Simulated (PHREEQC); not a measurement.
PHREEQC input (ion-association model, phreeqc.dat):

```
SOLUTION 1
  temp 25
  pressure 10
  units mol/kgw
  pH 7 charge
  C(4) 0.71
  K 0.71
END
```

Output (species under 1e-12 mol/kgw left out):

```
Initial solution 1.

-----------------------------Solution composition------------------------------

	Elements           Molality       Moles

	C(4)              7.100e-01   7.100e-01
	K                 7.100e-01   7.100e-01

----------------------------Description of solution----------------------------

                                       pH  =   7.960      Charge balance
                                       pe  =   4.000
    Specific Conductance (µS/cm,  25°C)  = 56315
                        Density (g/cm³)  =   1.04123
                               Volume (L)  =   1.02850
                        Activity of water  =   0.976
                 Ionic strength (mol/kgw)  =   7.198e-01
                       Mass of water (kg)  =   1.000e+00
                 Total alkalinity (eq/kg)  =   7.100e-01
                       Total CO2 (mol/kg)  =   7.100e-01
                       Temperature (°C)  =  25.00
                           Pressure (atm)  = 10.00
                  Electrical balance (eq)  =   1.492e-12
 Percent error, 100*(Cat-|An|)/(Cat+|An|)  =   0.00
                               Iterations  =   5
                                  Total H  = 1.117028e+02
                                  Total O  = 5.762638e+01

----------------------------Distribution of species----------------------------

                                               Log       Log       Log    mole V
   Species          Molality    Activity  Molality  Activity     Gamma  cm³/mol

   OH-             1.503e-06   9.078e-07    -5.823    -6.042    -0.219     -2.52
   H+              1.456e-08   1.096e-08    -7.837    -7.960    -0.123      0.00
   H2O             5.551e+01   9.759e-01     1.744    -0.011     0.000     18.06
C(4)          7.100e-01
   HCO3-           6.903e-01   4.639e-01    -0.161    -0.334    -0.173     27.12
   CO3-2           9.837e-03   2.005e-03    -2.007    -2.698    -0.691     -1.77
   CO2             9.835e-03   1.161e-02    -2.007    -1.935     0.072     34.43
   (CO2)2          2.095e-06   2.473e-06    -5.679    -5.607     0.072     68.86
K             7.100e-01
   K+              7.100e-01   4.396e-01    -0.149    -0.357    -0.208      9.72

------------------------------Saturation indices-------------------------------

  Phase               SI** log IAP   log K(298 K,  10 atm)

  CO2(g)           -0.46     -1.94   -1.47  CO2
  H2(g)           -23.97    -27.07   -3.11  H2
  H2O(g)           -1.51     -0.01    1.50  H2O
  O2(g)           -35.36    -38.26   -2.90  O2

**For a gas, SI = log10(fugacity). Fugacity = pressure * phi / 1 atm.
  For ideal gases, phi = 1.
```

This is a speciation only: nothing precipitates in the calculation. The ionic strength is past about 0.7 mol/kgw, beyond the range of this activity model, so the values are rough. Rows of some solids may be left out of the saturation table. The pe isn't typed and stays at its default of 4, so the indices of metals, sulfur and redox gases mean little.
